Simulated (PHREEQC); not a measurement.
Part of a PHREEQC output (ion-association model, phreeqc.dat) (species under 1e-09 mol/kgw left out):

```
Initial solution 1.

-----------------------------Solution composition------------------------------

	Elements           Molality       Moles

	Ca                1.000e-04   1.000e-04
	Cl                6.800e-02   6.800e-02
	Na                6.814e-02   6.814e-02
	S(6)              1.700e-04   1.700e-04

----------------------------Description of solution----------------------------

                                       pH  =   6.905      Charge balance
                                       pe  =   4.000
    Specific Conductance (µS/cm,  30°C)  = 8211
                        Density (g/cm³)  =   0.99844
                               Volume (L)  =   1.00556
                        Activity of water  =   0.998
                 Ionic strength (mol/kgw)  =   6.856e-02
                       Mass of water (kg)  =   1.000e+00
                 Total alkalinity (eq/kg)  =  -2.847e-18
                       Temperature (°C)  =  30.00
                  Electrical balance (eq)  =  -6.880e-15
 Percent error, 100*(Cat-|An|)/(Cat+|An|)  =  -0.00
                               Iterations  =   4
                                  Total H  = 1.110124e+02
                                  Total O  = 5.550690e+01

----------------------------Distribution of species----------------------------

                                               Log       Log       Log    mole V
   Species          Molality    Activity  Molality  Activity     Gamma  cm³/mol

   OH-             1.493e-07   1.176e-07    -6.826    -6.930    -0.103     -3.65
   H+              1.483e-07   1.245e-07    -6.829    -6.905    -0.076      0.00
   H2O             5.551e+01   9.977e-01     1.744    -0.001     0.000     18.09
Ca            1.000e-04
   Ca+2            9.952e-05   4.292e-05    -4.002    -4.367    -0.365    -17.48
   CaSO4           4.813e-07   4.890e-07    -6.318    -6.311     0.007      7.68
Cl            6.800e-02
   Cl-             6.800e-02   5.384e-02    -1.167    -1.269    -0.101     18.41
Na            6.814e-02
   Na+             6.812e-02   5.486e-02    -1.167    -1.261    -0.094     -0.92
   NaSO4-          2.164e-05   1.751e-05    -4.665    -4.757    -0.092     15.65
S(6)          1.700e-04
   SO4-2           1.479e-04   6.175e-05    -3.830    -4.209    -0.379     15.98
   NaSO4-          2.164e-05   1.751e-05    -4.665    -4.757    -0.092     15.65
   CaSO4           4.813e-07   4.890e-07    -6.318    -6.311     0.007      7.68
   HSO4-           1.043e-09   8.355e-10    -8.982    -9.078    -0.096     40.80

------------------------------Saturation indices-------------------------------

  Phase               SI** log IAP   log K(303 K,   1 atm)

  Gypsum           -4.00     -8.58   -4.58  CaSO4:2H2O
  H2(g)           -21.87    -24.98   -3.11  H2
  H2O(g)           -1.38     -0.00    1.38  H2O
  Halite           -4.10     -2.53    1.57  NaCl
  O2(g)           -37.91    -40.83   -2.93  O2

**For a gas, SI = log10(fugacity). Fugacity = pressure * phi / 1 atm.
  For ideal gases, phi = 1.
```

What share of the S does its main species hold, and what mean charge does dissolved S carry?

SO4-2 holds 87 % of the S; over all its species the charge per S is -1.87.

This is a speciation only: nothing precipitates in the calculation. Complexes and solids missing from the database can't appear. Rows of some solids may be left out of the saturation table. The pe isn't typed and stays at its default of 4, so the indices of metals, sulfur and redox gases mean little.
